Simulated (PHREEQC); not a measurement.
Dissolve 3.1 mol MgCl2 and 0.27 mol K2SO4 per kg of water at 35 °C. Closed to the air; pH follows from the charge balance.

All values are PHREEQC results (Pitzer model, pitzer.dat), not measurements.

Give the saturation index SI = log(IAP/K) of Hexahydrite (MgSO4:6H2O), Carnallite (KMgCl3:6H2O), Arcanite (K2SO4), Bischofite (MgCl2:6H2O), Kieserite (MgSO4:H2O), Sylvite (KCl), before anything precipitates. Which could form?

Hexahydrite -0.73; Carnallite -1.73; Arcanite -1.77; Bischofite -2.25; Kieserite -1.11; Sylvite -0.50. All of them are undersaturated.
